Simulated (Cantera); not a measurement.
What does this Cantera script print?

```python
import numpy as np
import cantera as ct

gas = ct.Solution("gri30.yaml")


def delay(T, t_max=10):
    gas.TPX = T, 1100000, {'CH4': 1, 'O2': 2, 'N2': 5.8}
    reactor = ct.IdealGasConstPressureReactor(gas, clone=False)
    net = ct.ReactorNet([reactor])
    net.rtol, net.atol = 1e-8, 1e-16
    while net.time < t_max:
        t_old, T_old = net.time, reactor.T
        net.step()
        if reactor.T > T + 400:  # ignition: a rise of 400 K
            return t_old + (T + 400 - T_old) / (reactor.T - T_old) * (net.time - t_old)
    return np.nan


taus = []
for T in [1248, 1323, 1398, 1473, 1548]:
    taus.append(delay(T))
    print(f"T0 = {T:6g} K   tau = {taus[-1]:.4e} s")

# d ln(tau) / d ln(k), from doubling and halving each rate constant
T, sens = 1248, []
for i in range(gas.n_reactions):
    gas.set_multiplier(2.0, i)
    up = delay(T)
    gas.set_multiplier(0.5, i)
    down = delay(T)
    gas.set_multiplier(1.0, i)
    sens.append((np.log(up / down) / np.log(4.0), gas.reaction(i).equation))
sens.sort(key=lambda x: -abs(x[0]))
print(f"sensitivities at {T} K")
for s, eq in sens[:10]:
    print(f"{s:8.3f}  {eq}")
```

Result:

```
T0 =   1248 K   tau = 1.9245e-03 s
T0 =   1323 K   tau = 8.2221e-04 s
T0 =   1398 K   tau = 3.7213e-04 s
T0 =   1473 K   tau = 1.7736e-04 s
T0 =   1548 K   tau = 8.8709e-05 s
sensitivities at 1248 K
   0.556  2 CH3 (+M) <=> C2H6 (+M)
  -0.402  CH3 + HO2 <=> CH3O + OH
  -0.331  CH3 + O2 <=> CH3O + O
  -0.327  CH2O + O2 <=> HCO + HO2
  -0.297  CH3 + O2 <=> CH2O + OH
   0.231  CH4 + H <=> CH3 + H2
  -0.153  CH2O + CH3 <=> CH4 + HCO
  -0.144  H + O2 <=> O + OH
  -0.144  CH3O + O2 <=> CH2O + HO2
   0.134  2 HO2 <=> H2O2 + O2
```

Cantera simulation using GRI-Mech 3.0 (53 species, 325 reactions); the numbers are that mechanism's predictions, not measurements.
